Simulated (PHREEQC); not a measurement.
Part of a PHREEQC output (ion-association model, phreeqc.dat) (species under 1e-09 mol/kgw left out):

```
Initial solution 1.

-----------------------------Solution composition------------------------------

	Elements           Molality       Moles

	C(4)              3.379e-02   3.379e-02  Equilibrium with CO2(g)
	Cl                1.100e-02   1.100e-02
	Cu(2)             2.000e-04   2.000e-04
	Mn(2)             3.900e-05   3.900e-05
	S(6)              2.390e-04   2.390e-04

----------------------------Description of solution----------------------------

                                       pH  =   2.004      Charge balance
                                       pe  =   4.000
    Specific Conductance (µS/cm,  25°C)  = 4356
                        Density (g/cm³)  =   0.99761
                               Volume (L)  =   1.00433
                        Activity of water  =   0.999
                 Ionic strength (mol/kgw)  =   1.174e-02
                       Mass of water (kg)  =   1.000e+00
                 Total alkalinity (eq/kg)  =  -1.100e-02
                       Total CO2 (mol/kg)  =   3.379e-02
                       Temperature (°C)  =  25.00
                  Electrical balance (eq)  =   1.470e-15
 Percent error, 100*(Cat-|An|)/(Cat+|An|)  =   0.00
                               Iterations  =  11
                                  Total H  = 1.110234e+02
                                  Total O  = 5.557476e+01

----------------------------Distribution of species----------------------------

                                               Log       Log       Log    mole V
   Species          Molality    Activity  Molality  Activity     Gamma  cm³/mol

   H+              1.090e-02   9.903e-03    -1.962    -2.004    -0.042      0.00
   H2O             5.551e+01   9.990e-01     1.744    -0.000     0.000     18.07
C(4)          3.379e-02
   CO2             3.375e-02   3.384e-02    -1.472    -1.471     0.001     34.43
   (CO2)2          2.096e-05   2.102e-05    -4.679    -4.677     0.001     68.87
   HCO3-           1.689e-06   1.518e-06    -5.772    -5.819    -0.046     24.78
   CuHCO3+         1.083e-07   9.694e-08    -6.965    -7.013    -0.048     (0)
   MnHCO3+         3.717e-09   3.336e-09    -8.430    -8.477    -0.047     (0)
Cl            1.100e-02
   Cl-             1.100e-02   9.828e-03    -1.959    -2.008    -0.049     18.15
   CuCl+           3.767e-06   3.370e-06    -5.424    -5.472    -0.048      0.71
   MnCl+           1.100e-06   9.870e-07    -5.959    -6.006    -0.047     -3.03
   CuCl2           1.774e-08   1.778e-08    -7.751    -7.750     0.001     31.02
   MnCl2           4.223e-09   4.234e-09    -8.374    -8.373     0.001     85.89
Cu(2)         2.000e-04
   Cu+2            1.938e-04   1.274e-04    -3.713    -3.895    -0.182    -26.38
   CuCl+           3.767e-06   3.370e-06    -5.424    -5.472    -0.048      0.71
   CuSO4           2.341e-06   2.347e-06    -5.631    -5.629     0.001     13.09
   CuHCO3+         1.083e-07   9.694e-08    -6.965    -7.013    -0.048     (0)
   CuCl2           1.774e-08   1.778e-08    -7.751    -7.750     0.001     31.02
Mn(2)         3.900e-05
   Mn+2            3.750e-05   2.465e-05    -4.426    -4.608    -0.182    -19.75
   MnCl+           1.100e-06   9.870e-07    -5.959    -6.006    -0.047     -3.03
   MnSO4           3.946e-07   3.957e-07    -6.404    -6.403     0.001     22.54
   MnCl2           4.223e-09   4.234e-09    -8.374    -8.373     0.001     85.89
   MnHCO3+         3.717e-09   3.336e-09    -8.430    -8.477    -0.047     (0)
S(6)          2.390e-04
   SO4-2           1.392e-04   9.026e-05    -3.856    -4.045    -0.188     14.80
   HSO4-           9.707e-05   8.690e-05    -4.013    -4.061    -0.048     40.35
   CuSO4           2.341e-06   2.347e-06    -5.631    -5.629     0.001     13.09
   MnSO4           3.946e-07   3.957e-07    -6.404    -6.403     0.001     22.54

------------------------------Saturation indices-------------------------------

  Phase               SI** log IAP   log K(298 K,   1 atm)

  CO2(g)           -0.00     -1.47   -1.47  CO2	 Pressure   1.0 atm, phi 0.994
  H2(g)           -12.06    -15.16   -3.10  H2
  H2O(g)           -1.50     -0.00    1.50  H2O
  Hausmannite     -50.82     10.21   61.03  Mn3O4
  Manganite       -19.94      5.40   25.34  MnOOH
  O2(g)           -59.17    -62.06   -2.89  O2
  Pyrochroite     -15.80     -0.60   15.20  Mn(OH)2
  Pyrolusite      -29.97     11.41   41.38  MnO2:H2O
  Rhodochrosite    -7.62    -18.75  -11.13  MnCO3

**For a gas, SI = log10(fugacity). Fugacity = pressure * phi / 1 atm.
  For ideal gases, phi = 1.
```

Task: What share of the Cu does its main species hold, and what mean charge does dissolved Cu carry?

Result: Cu+2 holds 97 % of the Cu; over all its species the charge per Cu is 1.96.

No solid was allowed to form. Rows of some solids may be left out of the saturation table. The pe isn't typed and stays at its default of 4, so the indices of metals, sulfur and redox gases mean little.
